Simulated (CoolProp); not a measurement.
A simple Rankine cycle with R1234ze(Z): condensing at 326.15 K, boiler at 1.35 MPa, turbine inlet 439 K, turbine efficiency 0.8, pump efficiency 0.7, no recuperator. Each further row changes one setting.

Values from CoolProp's reference Helmholtz-energy equation of state, Akasaka 2019.

| case | thermal efficiency (%) | net work (kJ/kg) | heat in (kJ/kg) | turbine exit temperature (K) | volume ratio over the turbine |
|---|---|---|---|---|---|
| as stated | 8.4 | ? | 292 | 404.6 | 3.19 |
| condensing temperature 318.15 K | 9.7 | 29.4 | 303 | ? | 4.01 |
| boiler pressure 0.945 MPa | 6.0 | ? | 298 | 416.3 | 2.20 |
| turbine efficiency 0.7 | 7.3 | 21.2 | 292 | 407.7 | 3.22 |

Question: What belongs in the gaps?

Answer: 
- as stated, net work (kJ/kg): 24.4
- condensing temperature 318.15 K, turbine exit temperature (K): 398.5
- boiler pressure 0.945 MPa, net work (kJ/kg): 17.7
